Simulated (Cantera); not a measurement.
**Si2H6 + O3 + H2 (silicon oxide and oxynitride deposition)**

Input: 1 mol Si2H6, 0.9 mol O3, a varied amount of H2, held at 0.000110 bar.

Equilibrium computed with Cantera from the NASA thermochemical tables; the gas is ideal and each condensed phase is pure. Candidate condensed phases: H2O, Si, SiO2; 18 gas species. The feed counts by its element totals alone. The tables hold silica as quartz up to 1696 K and as liquid above; real silica turns to tridymite and cristobalite and melts near 1996 K. The numbers say what is thermodynamically allowed, not how fast it happens.

Problem. Map the stable condensed phases over T = 1500, 1550, 1600, 1650, 1700, 1750, 1800, 1850, 1900, 1950, 2000, 2050, 2100 K and n(H2) in mol = 5.7, 7.1, 8.9, 11, 14, 18, 22, 28, 34, 43, 54, 68.

Solution. 
```
T in K \ n(H2) in mol
         5.7 7.1 8.9  11  14  18  22  28  34  43  54  68
   2100    A   A   A   A   A   A   A   A   A   A   A   A
   2050    A   A   A   A   A   A   A   A   A   A   A   A
   2000    A   A   A   A   A   A   A   A   A   A   A   A
   1950    A   A   A   A   A   A   A   A   A   A   A   A
   1900    A   A   A   A   A   A   A   A   A   A   A   A
   1850    A   A   A   A   A   A   A   A   A   A   A   A
   1800    A   A   A   A   A   A   A   A   A   A   A   A
   1750    B   B   B   A   A   A   A   A   A   A   A   A
   1700    B   B   B   B   B   B   A   A   A   A   A   A
   1650    B   B   B   B   B   B   B   B   B   A   A   A
   1600    B   B   B   B   B   B   B   B   B   B   B   B
   1550    B   B   B   B   B   B   B   B   B   B   B   B
   1500    B   B   B   B   B   B   B   B   B   B   B   B
```
A: gas only; B: SiO2.
